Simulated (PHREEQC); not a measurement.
Part of a PHREEQC output (ion-association model, wateq4f.dat) (species under 1e-09 mol/kgw left out):

```
Initial solution 1.

-----------------------------Solution composition------------------------------

	Elements           Molality       Moles

	Br                5.300e-03   5.300e-03
	Cl                1.240e-03   1.240e-03
	K                 5.300e-03   5.300e-03
	Pb                6.200e-04   6.200e-04

----------------------------Description of solution----------------------------

                                       pH  =   5.563      Charge balance
                                       pe  =   4.000
                        Activity of water  =   1.000
                 Ionic strength (mol/kgw)  =   6.973e-03
                       Mass of water (kg)  =   1.000e+00
                 Total alkalinity (eq/kg)  =   1.357e-16
                       Temperature (°C)  =   5.00
                  Electrical balance (eq)  =   2.604e-15
 Percent error, 100*(Cat-|An|)/(Cat+|An|)  =   0.00
                               Iterations  =   6
                                  Total H  = 1.110124e+02
                                  Total O  = 5.550622e+01

----------------------------Distribution of species----------------------------

                                               Log       Log       Log    mole V
   Species          Molality    Activity  Molality  Activity     Gamma  cm³/mol

   H+              2.950e-06   2.733e-06    -5.530    -5.563    -0.033      0.00
   H2O             5.551e+01   9.998e-01     1.744    -0.000     0.000     18.02
Br            5.300e-03
   Br-             5.219e-03   4.792e-03    -2.282    -2.319    -0.037     (0)
   PbBr+           8.088e-05   7.426e-05    -4.092    -4.129    -0.037     (0)
   PbBr2           2.357e-07   2.361e-07    -6.628    -6.627     0.001     (0)
Cl            1.240e-03
   Cl-             1.229e-03   1.127e-03    -2.910    -2.948    -0.038     (0)
   PbCl+           1.072e-05   9.846e-06    -4.970    -5.007    -0.037     (0)
   PbCl2           2.621e-08   2.626e-08    -7.581    -7.581     0.001     (0)
K             5.300e-03
   K+              5.300e-03   4.861e-03    -2.276    -2.313    -0.038     (0)
Pb            6.200e-04
   Pb+2            5.251e-04   3.733e-04    -3.280    -3.428    -0.148     (0)
   PbBr+           8.088e-05   7.426e-05    -4.092    -4.129    -0.037     (0)
   PbCl+           1.072e-05   9.846e-06    -4.970    -5.007    -0.037     (0)
   PbOH+           2.900e-06   2.663e-06    -5.538    -5.575    -0.037     (0)
   PbBr2           2.357e-07   2.361e-07    -6.628    -6.627     0.001     (0)
   Pb2OH+3         4.796e-08   2.225e-08    -7.319    -7.653    -0.334     (0)
   PbCl2           2.621e-08   2.626e-08    -7.581    -7.581     0.001     (0)

------------------------------Saturation indices-------------------------------

  Phase               SI** log IAP   log K(278 K,   1 atm)

  Cotunnite        -4.26     -9.32   -5.07  PbCl2
  H2(g)           -19.13    -22.18   -3.06  H2
  H2O(g)           -2.06     -0.00    2.06  H2O
  Litharge         -5.88      7.70   13.58  PbO
  Massicot         -6.10      7.70   13.79  PbO
  Minium          -36.88     42.22   79.11  Pb3O4
  O2(g)           -52.22    -54.93   -2.71  O2
  Pb(OH)2          -1.19      7.70    8.89  Pb(OH)2
  Pb2O(OH)2       -10.80     15.40   26.20  PbO:Pb(OH)2
  Pb2O3           -26.52     34.52   61.04  Pb2O3
  PbMetal         -15.68    -11.43    4.25  Pb
  PbO:0.3H2O       -5.28      7.70   12.98  PbO:0.33H2O
  Plattnerite     -26.20     26.83   53.03  PbO2

**For a gas, SI = log10(fugacity). Fugacity = pressure * phi / 1 atm.
  For ideal gases, phi = 1.
```

**Question.** What share of the Pb does its main species hold, and what mean charge does dissolved Pb carry?

**Answer.** Pb+2 holds 85 % of the Pb; over all its species the charge per Pb is 1.85.

This is a speciation only: nothing precipitates in the calculation. Species that the database lacks are ignored. Away from 25 °C the constants follow the database's enthalpies or fits; those with neither stay at their 25 °C values. Rows of some solids may be left out of the saturation table. The pe isn't typed and stays at its default of 4, so the indices of metals, sulfur and redox gases mean little. Solids whose constants lack an enthalpy keep their 25 °C log K in the table.
